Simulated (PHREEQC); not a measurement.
PHREEQC input (Pitzer model, pitzer.dat):

```
SOLUTION 1
  temp 20
  units mol/kgw
  pH 7 charge
  Cl 0.61
  K 3.11
  B 0.081
  Br 2.5
END
```

Output:

```
Initial solution 1.

-----------------------------Solution composition------------------------------

	Elements           Molality       Moles

	B                 8.100e-02   8.100e-02
	Br                2.500e+00   2.500e+00
	Cl                6.100e-01   6.100e-01
	K                 3.110e+00   3.110e+00

----------------------------Description of solution----------------------------

                                       pH  =   5.048      Charge balance
                                       pe  =   4.000
    Specific Conductance (µS/cm,  20°C)  = 188143
                        Density (g/cm³)  =   1.20982
                               Volume (L)  =   1.11421
                        Activity of water  =   0.899
                 Ionic strength (mol/kgw)  =   3.110e+00
                       Mass of water (kg)  =   1.000e+00
                 Total alkalinity (eq/kg)  =   1.435e-13
                       Temperature (°C)  =  20.00
                  Electrical balance (eq)  =   5.727e-11
 Percent error, 100*(Cat-|An|)/(Cat+|An|)  =   0.00
                               Iterations  =  16
                         Gamma iterations  =   5
                      Osmotic coefficient  =   0.93893
                         Density of water  =   0.99820
                                  Total H  = 1.112554e+02
                                  Total O  = 5.574922e+01

----------------------------Distribution of species----------------------------

                                                    MacInnes  MacInnes
                                MacInnes       Log       Log       Log    mole V
   Species          Molality    Activity  Molality  Activity     Gamma  cm³/mol

   H+              6.065e-06   8.964e-06    -5.217    -5.048     0.170      0.00
   OH-             1.050e-09   6.865e-10    -8.979    -9.163    -0.185      0.62
   H2O             5.551e+01   8.989e-01     1.744    -0.046     0.000     18.05
B             8.100e-02
   B(OH)3          8.099e-02   3.789e-02    -1.092    -1.422    -0.330     38.83
   B(OH)4-         4.798e-06   2.191e-06    -5.319    -5.659    -0.340     (0)
   B3O3(OH)4-      1.266e-06   2.226e-07    -5.898    -6.653    -0.755     (0)
   B4O5(OH)4-2     2.850e-10   2.593e-12    -9.545   -11.586    -2.041     (0)
Br            2.500e+00
   Br-             2.500e+00   1.453e+00     0.398     0.162    -0.236     25.60
Cl            6.100e-01
   Cl-             6.100e-01   3.443e-01    -0.215    -0.463    -0.248     19.40
K             3.110e+00
   K+              3.110e+00   1.787e+00     0.493     0.252    -0.241     10.75

------------------------------Saturation indices-------------------------------

  Phase               SI** log IAP   log K(293 K,   1 atm)

  Boric_acid,s     -1.39     -1.42   -0.03  B(OH)3
  H2O(g)           -1.68     -0.05    1.63  H2O
  K2B4O7:4H2O      -8.95      4.96   13.91  K2B4O7:4H2O
  KB5O8:4H2O       -6.34     -1.67    4.67  KB5O8:4H2O
  Sylvite          -1.06     -0.21    0.84  KCl

**For a gas, SI = log10(fugacity). Fugacity = pressure * phi / 1 atm.
  For ideal gases, phi = 1.
```

No solid was allowed to form. Complexes and solids missing from the database can't appear. In brines, pH and single-ion activities rest on the MacInnes convention. Rows of some solids may be left out of the saturation table. The pe isn't typed and stays at its default of 4, so the indices of metals, sulfur and redox gases mean little.
